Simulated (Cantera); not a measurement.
# Reactions in the system H-Nb-O

Standard-state values (1 bar) from the NASA 1993 polynomials, evaluated with Cantera. Values are per mole of reaction as written; species without (g) are pure solids or liquids, kept so even where they would boil at 1 bar. NbO: taken at fixed stoichiometry.

3 H₂O(g) + Nb₂O₅ = 2 NbO + 6 OH(g)

```
T (K)  ΔH° (kJ)  ΔS° (J/K)  ΔG° (kJ)  log10 K
-----  --------  ---------  --------  -------
673      2026.0      501.5    1688.5  -131.05
773      2025.5      500.8    1638.4  -110.71
873      2024.6      499.8    1588.3   -95.03
973      2023.5      498.6    1538.4   -82.59
1073     2022.3      497.3    1488.6   -72.47
1173     2020.9      496.2    1439.0   -64.08
1273     2019.6      495.0    1389.4   -57.01
1373     2018.2      494.0    1340.0   -50.98
1473     2016.8      493.0    1290.6   -45.77
```
